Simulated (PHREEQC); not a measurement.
Part of a PHREEQC output (ion-association model, wateq4f.dat) (species under 1e-09 mol/kgw left out):

```
Initial solution 1.

-----------------------------Solution composition------------------------------

	Elements           Molality       Moles

	Cl                3.200e-03   3.200e-03
	Cu(2)             1.600e-03   1.600e-03
	S(6)              4.400e-01   4.400e-01
	Zn                2.400e-01   2.400e-01

----------------------------Description of solution----------------------------

                                       pH  =   0.904      Charge balance
                                       pe  =   4.000
                        Activity of water  =   0.988
                 Ionic strength (mol/kgw)  =   6.661e-01
                       Mass of water (kg)  =   1.000e+00
                 Total alkalinity (eq/kg)  =  -4.000e-01
                       Temperature (°C)  =  25.00
                  Electrical balance (eq)  =   1.674e-10
 Percent error, 100*(Cat-|An|)/(Cat+|An|)  =   0.00
                               Iterations  =   9
                                  Total H  = 1.114124e+02
                                  Total O  = 5.726622e+01

----------------------------Distribution of species----------------------------

                                               Log       Log       Log    mole V
   Species          Molality    Activity  Molality  Activity     Gamma  cm³/mol

   H+              1.653e-01   1.248e-01    -0.782    -0.904    -0.122      0.00
   H2O             5.551e+01   9.879e-01     1.744    -0.005     0.000     18.07
Cl            3.200e-03
   Cl-             2.956e-03   1.845e-03    -2.529    -2.734    -0.205     (0)
   ZnCl+           2.414e-04   1.520e-04    -3.617    -3.818    -0.201     (0)
   CuCl+           1.926e-06   1.213e-06    -5.715    -5.916    -0.201     (0)
   ZnCl2           2.519e-07   2.936e-07    -6.599    -6.532     0.067     (0)
   CuCl2           1.031e-09   1.202e-09    -8.987    -8.920     0.067     (0)
Cu(2)         1.600e-03
   Cu+2            1.062e-03   2.443e-04    -2.974    -3.612    -0.638     (0)
   CuSO4           5.359e-04   6.248e-04    -3.271    -3.204     0.067     (0)
   CuCl+           1.926e-06   1.213e-06    -5.715    -5.916    -0.201     (0)
   CuCl2           1.031e-09   1.202e-09    -8.987    -8.920     0.067     (0)
S(6)          4.400e-01
   HSO4-           2.347e-01   1.520e-01    -0.629    -0.818    -0.189     (0)
   ZnSO4           7.711e-02   8.989e-02    -1.113    -1.046     0.067     (0)
   SO4-2           6.853e-02   1.253e-02    -1.164    -1.902    -0.738     (0)
   Zn(SO4)2-2      2.956e-02   9.153e-03    -1.529    -2.038    -0.509     (0)
   CuSO4           5.359e-04   6.248e-04    -3.271    -3.204     0.067     (0)
Zn            2.400e-01
   Zn+2            1.331e-01   3.061e-02    -0.876    -1.514    -0.638     (0)
   ZnSO4           7.711e-02   8.989e-02    -1.113    -1.046     0.067     (0)
   Zn(SO4)2-2      2.956e-02   9.153e-03    -1.529    -2.038    -0.509     (0)
   ZnCl+           2.414e-04   1.520e-04    -3.617    -3.818    -0.201     (0)
   ZnCl2           2.519e-07   2.936e-07    -6.599    -6.532     0.067     (0)

------------------------------Saturation indices-------------------------------

  Phase               SI** log IAP   log K(298 K,   1 atm)

  Antlerite       -17.43     -9.14    8.29  Cu3(OH)4SO4
  Atacamite       -14.60     -7.26    7.34  Cu2(OH)3Cl
  Bianchite        -1.68     -3.45   -1.76  ZnSO4:6H2O
  Brochantite     -26.30    -10.96   15.34  Cu4(OH)6SO4
  Chalcanthite     -2.90     -5.54   -2.64  CuSO4:5H2O
  Cu(OH)2         -10.46     -1.82    8.64  Cu(OH)2
  CuOCuSO4        -18.85     -7.32   11.53  CuO:CuSO4
  CuSO4            -8.52     -5.51    3.01  CuSO4
  Goslarite        -1.49     -3.45   -1.96  ZnSO4:7H2O
  H2(g)            -9.81    -12.96   -3.15  H2
  H2O(g)           -1.52     -0.01    1.51  H2O
  Langite         -27.76    -10.97   16.79  Cu4(OH)6SO4:H2O
  Melanothallite  -12.81     -9.08    3.73  CuCl2
  O2(g)           -63.58    -66.48   -2.89  O2
  Tenorite         -9.43     -1.81    7.62  CuO
  Zincite(c)      -10.85      0.29   11.14  ZnO
  Zincosite        -6.43     -3.42    3.01  ZnSO4
  Zn(OH)2-a       -12.17      0.28   12.45  Zn(OH)2
  Zn(OH)2-b       -11.47      0.28   11.75  Zn(OH)2
  Zn(OH)2-c       -11.92      0.28   12.20  Zn(OH)2
  Zn(OH)2-e       -11.22      0.28   11.50  Zn(OH)2
  Zn(OH)2-g       -11.43      0.28   11.71  Zn(OH)2
  Zn2(OH)2SO4     -10.63     -3.13    7.50  Zn2(OH)2SO4
  Zn2(OH)3Cl      -18.27     -3.07   15.20  Zn2(OH)3Cl
  Zn3O(SO4)2      -25.56     -6.54   19.02  ZnO:2ZnSO4
  Zn4(OH)6SO4     -30.97     -2.57   28.40  Zn4(OH)6SO4
  Zn5(OH)8Cl2     -44.35     -5.85   38.50  Zn5(OH)8Cl2
  ZnCl2           -14.01     -6.98    7.03  ZnCl2
  ZnMetal         -35.27     -9.51   25.76  Zn
  ZnO(a)          -11.02      0.29   11.31  ZnO
  ZnSO4:H2O        -2.85     -3.42   -0.57  ZnSO4:H2O

**For a gas, SI = log10(fugacity). Fugacity = pressure * phi / 1 atm.
  For ideal gases, phi = 1.
```

Task: What share of the Cl does its main species hold, and what mean charge does dissolved Cl carry?

Result: Cl- holds 92 % of the Cl; over all its species the charge per Cl is -0.85.

No solid was allowed to form. Rows of some solids may be left out of the saturation table. The pe isn't typed and stays at its default of 4, so the indices of metals, sulfur and redox gases mean little.
